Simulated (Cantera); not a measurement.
A perfectly stirred reactor is fed with C2H6 : O2 : N2 = 1 : 3.61 : 13.6 (molar parts), equivalence ratio 0.97, at 10.0 bar; it is adiabatic with a 398 K inlet, and is followed from long to short residence time, starting on the burning branch (τ in s: 0.065, 0.025, 0.0095, 0.0036, 0.0014, 0.00052, 0.0002, 7.5e-05, 2.8e-05).

Cantera simulation using GRI-Mech 3.0 (53 species, 325 reactions); the numbers are that mechanism's predictions, not measurements.

Question: Predict: blow-out, bracketed by the residence times tried; x(C2H6) at τ = 65.0 ms; x(O2) at τ = 65.0 ms; x(CO2) at τ = 65.0 ms; x(CH2) at τ = 65.0 ms; x(HCO) at τ = 65.0 ms; x(C2H6) at τ = 1.40 ms; x(O2) at τ = 1.40 ms; x(CO2) at τ = 1.40 ms; x(CH2) at τ = 1.40 ms; x(HCO) at τ = 1.40 ms.

Answer: 
```
Item                                                                               Value
------------------------------------------------  --------------------------------------
blow-out, bracketed by the residence times tried  burning at 28.0 µs, the shortest tried
x(C2H6) at τ = 65.0 ms                                                           5.30e-8
x(O2) at τ = 65.0 ms                                                             0.00764
x(CO2) at τ = 65.0 ms                                                              0.101
x(CH2) at τ = 65.0 ms                                                            2.84e-8
x(HCO) at τ = 65.0 ms                                                            5.37e-9
x(C2H6) at τ = 1.40 ms                                                           2.25e-6
x(O2) at τ = 1.40 ms                                                              0.0109
x(CO2) at τ = 1.40 ms                                                             0.0962
x(CH2) at τ = 1.40 ms                                                            9.03e-7
x(HCO) at τ = 1.40 ms                                                            1.71e-7
```
